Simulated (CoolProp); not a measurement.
A single-stage vapour-compression cycle with the fluid: evaporating at 258.15 K (dew point), condensing at 286.15 K (bubble point), superheat 8 K, subcooling 5 K, compressor efficiency 0.85, no pressure losses. The same conditions are run with several fluids, on thermodynamics alone (safety and materials aside).

The numbers come from the reference Helmholtz-energy equation of state of each fluid (cis-2-butene: Lemmon 2005; CH2F2 (R32): Tillner-Roth 1997; CHF3 (R23): Penoncello 2003; isopentane: Lemmon 2006; R1132(E): Akasaka 2024; CH3F (R41): Lemmon 2006) in CoolProp.

| fluid | cooling COP | pressure ratio | discharge temperature (K) | refrigerating effect (kJ/kg) | volumetric capacity (kJ/m³) |
|---|---|---|---|---|---|
| cis-2-butene | 7.36 | 3.05 | 306.7 | 394 | 476 |
| CH2F2 (R32) | ___ | 2.48 | 326.3 | 306 | ___ |
| CHF3 (R23) | 5.89 | 2.15 | 313.3 | 136 | ___ |
| isopentane | 7.39 | 3.41 | 296.4 | 337 | ___ |
| R1132(E) | ___ | 2.41 | 311.2 | 237 | 3760 |
| CH3F (R41) | 6.38 | 2.16 | 323.5 | 330 | 8260 |

Problem. Complete the blanks.

Solution. 
- CH2F2 (R32), cooling COP: 6.89
- CH2F2 (R32), volumetric capacity (kJ/m³): 3900
- CHF3 (R23), volumetric capacity (kJ/m³): 9000
- isopentane, volumetric capacity (kJ/m³): 192
- R1132(E), cooling COP: 6.97
